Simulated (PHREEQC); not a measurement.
Consider water at 25 °C with 7.7 mmol/kgw HF, 0.23 mmol/kgw (CH3)4NF and 15 mmol/kgw H3PO4. Closed to the air; pH follows from the charge balance.

All values are PHREEQC results (ion-association model, wateq4f.dat), not measurements.

Each row changes one thing in this solution. No solid was allowed to form.

```json
[
 {"case": "as made", "pH": "2.13", "ionic strength (mol/kgw)": "0.00825", "H2PO4- (mol/kgw)": "0.00754", "H3PO4 (mol/kgw)": "0.00746", "HF (mol/kgw)": "0.00695", "F- (mol/kgw)": "0.000693"},
 {"case": "HF from 0.0077 to 0.00077 mol/kgw", "pH": "2.15", "ionic strength (mol/kgw)": "0.00783", "H2PO4- (mol/kgw)": "0.00773", "H3PO4 (mol/kgw)": "0.00727", "HF (mol/kgw)": "0.000901", "F- (mol/kgw)": "9.45e-5"},
 {"case": "(CH3)4NF from 0.00023 to 0.000115 mol/kgw", "pH": "2.13", "ionic strength (mol/kgw)": "0.00821", "H2PO4- (mol/kgw)": "0.00751", "H3PO4 (mol/kgw)": "0.00749", "HF (mol/kgw)": "0.00686", "F- (mol/kgw)": "…"},
 {"case": "H3PO4 replaced by Na2HPO4 at the same molality", "pH": "6.95", "ionic strength (mol/kgw)": "…", "H2PO4- (mol/kgw)": "0.00770", "H3PO4 (mol/kgw)": "1.07e-7", "HF (mol/kgw)": "1.10e-6", "F- (mol/kgw)": "0.00784"},
 {"case": "HF replaced by NH4BF4 at the same molality", "pH": "…", "ionic strength (mol/kgw)": "0.0152", "H2PO4- (mol/kgw)": "0.00812", "H3PO4 (mol/kgw)": "0.00688", "HF (mol/kgw)": "0.00514", "F- (mol/kgw)": "0.000600"},
 {"case": "HF replaced by NaF at the same molality", "pH": "2.46", "ionic strength (mol/kgw)": "0.0117", "H2PO4- (mol/kgw)": "0.0103", "H3PO4 (mol/kgw)": "0.00468", "HF (mol/kgw)": "0.00628", "F- (mol/kgw)": "0.00137"},
 {"case": "(CH3)4NF from 0.00023 to 0.00046 mol/kgw", "pH": "2.14", "ionic strength (mol/kgw)": "0.00835", "H2PO4- (mol/kgw)": "0.00761", "H3PO4 (mol/kgw)": "0.00739", "HF (mol/kgw)": "0.00713", "F- (mol/kgw)": "0.000724"},
 {"case": "(CH3)4NF left out", "pH": "…", "ionic strength (mol/kgw)": "0.00816", "H2PO4- (mol/kgw)": "0.00748", "H3PO4 (mol/kgw)": "0.00752", "HF (mol/kgw)": "0.00676", "F- (mol/kgw)": "…"}
]
```

Problem. Complete the blanks.

Solution. 
- (CH3)4NF from 0.00023 to 0.000115 mol/kgw, F- (mol/kgw): 0.000678
- H3PO4 replaced by Na2HPO4 at the same molality, ionic strength (mol/kgw): 0.0370
- HF replaced by NH4BF4 at the same molality, pH: 2.19
- (CH3)4NF left out, pH: 2.12
- (CH3)4NF left out, F- (mol/kgw): 0.000663

Complexes and solids missing from the database can't appear. (CH3)4N+ isn't in the database: it is added as a free cation with an ion size of 4 Å. H3PO4, which wateq4f.dat lacks, is added to it with the constant of phreeqc.dat. Real BF4- forms and hydrolyses slowly; the run takes it at equilibrium.
